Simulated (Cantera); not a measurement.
An adiabatic, constant-pressure homogeneous reactor starts with C2H4 : O2 : N2 = 1 : 7.89 : 29.7 (molar parts), equivalence ratio 0.38, at 1348 K and 638 Torr.

Model: GRI-Mech 3.0 (53 species, 325 reactions), integrated in Cantera. GRI-Mech 3.0 was tuned for natural gas; its chemistry of ethylene as a main component is partial and can be far from experiment.

One state of this run: T (K) = 2223; x C2H4 = <1e-12; x O2 = 0.125; x NO = 0.000924; x N2O = 4.66e-7; x HCO = 2.10e-11; x C2H = <1e-12; x NO2 = 8.10e-7. x: mole fraction; the columns are a selection and need not sum to one.

Task: Which value of t (s) does it belong to?
A) 0.00163
B) 0.000121
C) 0.0220
D) 9.00e-6

Result: C, 0.0220
